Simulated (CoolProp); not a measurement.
200 sccm (0 °C, 1 atm) of nitrogen bubbles through liquid acetone at 314.4 K and leaves saturated at a total pressure of 0.15 MPa (ideal gas phase). Each further row changes one setting.

The numbers come from the reference Helmholtz-energy equation of state, Lemmon 2006 in CoolProp. It is a short technical equation, of lower accuracy than the large ones.

```csv
case,vapour pressure (kPa),mole fraction of vapour,delivery (mg/min),delivery (sccm),change of delivery for a bath 1 K warmer (%)
as stated,59.4,0.396,?,131,?
bath temperature 319.4 K,71.5,0.477,473,?,7.4
total pressure 0.3 MPa,59.4,?,128,?,?
```

Question: What belongs in the gaps?

Answer: 
- as stated, delivery (mg/min): 339
- as stated, change of delivery for a bath 1 K warmer (%): 6.6
- bath temperature 319.4 K, delivery (sccm): 182
- total pressure 0.3 MPa, mole fraction of vapour: 0.198
- total pressure 0.3 MPa, delivery (sccm): 49.3
- total pressure 0.3 MPa, change of delivery for a bath 1 K warmer (%): 4.9
